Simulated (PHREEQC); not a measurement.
0.076 mol of Quartz (SiO2) reacts with 1 kg of water at 60 °C by the database's rate law, with 4.1 m² per mol, salt factor 1. O2 is buffered at 0.21 atm. CO2 is held at log p = -1.5 (atm). No other solid was allowed to form.

Base run: PHREEQC, ion-association model, phreeqc.dat. Each further column changes one thing. The table gives dissolved Si (mol/kgw).

```csv
time (s),base,surface area ten times larger,temperature from 60 to 75 °C
20000,5.74e-9,5.74e-8,2.33e-8
50200,1.44e-8,1.44e-7,5.84e-8
200000,5.74e-8,5.73e-7,2.33e-7
796000,2.28e-7,2.27e-6,9.25e-7
2000000,5.73e-7,5.68e-6,2.32e-6
5020000,1.44e-6,1.41e-5,5.80e-6
2.00e7,5.68e-6,5.23e-5,2.27e-5
```

Constants without temperature data keep their 25 °C values here.
